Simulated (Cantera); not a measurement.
Standard-state values (1 bar) from the NASA 1993 polynomials, evaluated with Cantera. Values are per mole of reaction as written; species without (g) are pure solids or liquids, kept so even where they would boil at 1 bar.

Q: Between 300 and 1475 K, where is each reaction favourable under standard conditions?
- 2 LiOH ⇌ Li2O + H2O(g)

A: 
- 2 LiOH ⇌ Li2O + H2O(g): ΔG° is 87 kJ at 300 K and -5 kJ at 1475 K; it changes sign between 1325 and 1375 K. ΔH° is 46 kJ and ΔS° 35 J/K at 1475 K.
